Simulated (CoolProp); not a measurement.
A single-stage vapour-compression cycle with R1234ze(E): evaporating at 308.15 K (dew point), condensing at 349.15 K (bubble point), superheat 10 K, subcooling 2 K, compressor efficiency 0.75, no pressure losses. Each further row changes one setting.

Model: reference Helmholtz-energy equation of state, Thol 2016, in CoolProp.

```csv
case,cooling COP,pressure ratio,discharge temperature (K),refrigerating effect (kJ/kg),volumetric capacity (kJ/m³)
as stated,…,2.76,361.8,110,3670
evaporating temperature 313.15 K,4.99,2.40,361.5,…,4340
condensing temperature 344.15 K,…,…,356.5,118,3940
subcooling 7 K,4.49,2.76,361.8,118,3950
superheat 20 K,4.30,2.76,371.2,…,…
compressor efficiency 0.65,3.62,2.76,…,110,3670
```

Fill in the missing entries.


- as stated, cooling COP: 4.18
- evaporating temperature 313.15 K, refrigerating effect (kJ/kg): 113
- condensing temperature 344.15 K, cooling COP: 5.01
- condensing temperature 344.15 K, pressure ratio: 2.47
- superheat 20 K, refrigerating effect (kJ/kg): 120
- superheat 20 K, volumetric capacity (kJ/m³): 3820
- compressor efficiency 0.65, discharge temperature (K): 365.0
